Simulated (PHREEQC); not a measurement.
PHREEQC input (ion-association model, phreeqc.dat):

```
SOLUTION 1
  temp 25
  units mg/L
  pH 3.38
  pe 8.4
  Na 5540
  K 192
  Ca 1.57
  Mg 270
  Cl 1490
  S(6) 11400 as SO4
  O(0) 8.32
  N(5) 1.92 as NO3
  Ba 4
END
```

Output:

```
Initial solution 1.

-----------------------------Solution composition------------------------------

	Elements           Molality       Moles

	Ba                2.969e-05   2.969e-05
	Ca                3.993e-05   3.993e-05
	Cl                4.284e-02   4.284e-02
	K                 5.005e-03   5.005e-03
	Mg                1.132e-02   1.132e-02
	N(5)              3.156e-05   3.156e-05
	Na                2.456e-01   2.456e-01
	O(0)              5.300e-04   5.300e-04
	S(6)              1.210e-01   1.210e-01

----------------------------Description of solution----------------------------

                                       pH  =   3.380
                                       pe  =   8.400
    Specific Conductance (µS/cm,  25°C)  = 19811
                        Density (g/cm³)  =   1.01363
                               Volume (L)  =   1.00557
                        Activity of water  =   0.993
                 Ionic strength (mol/kgw)  =   3.338e-01
                       Mass of water (kg)  =   1.000e+00
                 Total alkalinity (eq/kg)  =  -1.716e-03
                       Temperature (°C)  =  25.00
                  Electrical balance (eq)  =  -9.665e-03
 Percent error, 100*(Cat-|An|)/(Cat+|An|)  =  -2.01
                               Iterations  =   8
                                  Total H  = 1.110141e+02
                                  Total O  = 5.599067e+01

---------------------------------Redox couples---------------------------------

	Redox couple             pe  Eh (volts)

	O(-2)/O(0)          17.2556      1.0208

----------------------------Distribution of species----------------------------

                                               Log       Log       Log    mole V
   Species          Molality    Activity  Molality  Activity     Gamma  cm³/mol

   H+              5.356e-04   4.169e-04    -3.271    -3.380    -0.109      0.00
   OH-             3.626e-11   2.412e-11   -10.441   -10.618    -0.177     -3.23
   H2O             5.551e+01   9.933e-01     1.744    -0.003     0.000     18.07
Ba            2.969e-05
   BaSO4           2.090e-05   2.257e-05    -4.680    -4.647     0.033     (0)
   Ba+2            8.790e-06   2.114e-06    -5.056    -5.675    -0.619    -11.47
   BaOH+           2.417e-16   1.706e-16   -15.617   -15.768    -0.151     (0)
Ca            3.993e-05
   Ca+2            2.003e-05   5.649e-06    -4.698    -5.248    -0.550    -17.02
   CaSO4           1.982e-05   2.140e-05    -4.703    -4.670     0.033      7.50
   CaHSO4+         8.014e-08   5.864e-08    -7.096    -7.232    -0.136     (0)
   CaOH+           3.053e-15   2.234e-15   -14.515   -14.651    -0.136     (0)
Cl            4.284e-02
   Cl-             4.284e-02   2.904e-02    -1.368    -1.537    -0.169     18.58
H(0)          3.611e-27
   H2              1.806e-27   1.950e-27   -26.743   -26.710     0.033     28.61
K             5.005e-03
   K+              4.387e-03   2.952e-03    -2.358    -2.530    -0.172      9.45
   KSO4-           6.178e-04   4.419e-04    -3.209    -3.355    -0.146     34.62
Mg            1.132e-02
   MgSO4           6.660e-03   7.192e-03    -2.177    -2.143     0.033      5.84
   Mg+2            4.660e-03   1.440e-03    -2.332    -2.842    -0.510    -20.73
   MgOH+           1.688e-11   1.246e-11   -10.773   -10.905    -0.132     (0)
N(5)          3.156e-05
   NO3-            3.156e-05   2.048e-05    -4.501    -4.689    -0.188     30.03
Na            2.456e-01
   Na+             2.216e-01   1.610e-01    -0.654    -0.793    -0.139     -0.78
   NaSO4-          2.403e-02   1.719e-02    -1.619    -1.765    -0.146     18.82
   NaOH            3.596e-22   3.883e-22   -21.444   -21.411     0.033     (0)
O(0)          5.300e-04
   O2              2.650e-04   2.862e-04    -3.577    -3.543     0.033     30.40
S(6)          1.210e-01
   SO4-2           8.843e-02   2.130e-02    -1.053    -1.672    -0.618     16.57
   NaSO4-          2.403e-02   1.719e-02    -1.619    -1.765    -0.146     18.82
   MgSO4           6.660e-03   7.192e-03    -2.177    -2.143     0.033      5.84
   HSO4-           1.180e-03   8.634e-04    -2.928    -3.064    -0.136     40.76
   KSO4-           6.178e-04   4.419e-04    -3.209    -3.355    -0.146     34.62
   BaSO4           2.090e-05   2.257e-05    -4.680    -4.647     0.033     (0)
   CaSO4           1.982e-05   2.140e-05    -4.703    -4.670     0.033      7.50
   CaHSO4+         8.014e-08   5.864e-08    -7.096    -7.232    -0.136     (0)

------------------------------Saturation indices-------------------------------

  Phase               SI** log IAP   log K(298 K,   1 atm)

  Barite            2.50     -7.35   -9.84  BaSO4
  Gypsum           -2.34     -6.93   -4.58  CaSO4:2H2O
  H2(g)           -23.61    -26.71   -3.10  H2
  H2O(g)           -1.51     -0.00    1.50  H2O
  Halite           -3.90     -2.33    1.57  NaCl
  O2(g)            -0.65     -3.54   -2.89  O2
  Sylvite          -4.97     -4.07    0.90  KCl

**For a gas, SI = log10(fugacity). Fugacity = pressure * phi / 1 atm.
  For ideal gases, phi = 1.
```

Precipitation was switched off in this run. Saturation is exceeded, for instance for Barite; the values hold only as long as no solid forms. Species that the database lacks are ignored. Rows of some solids may be left out of the saturation table.
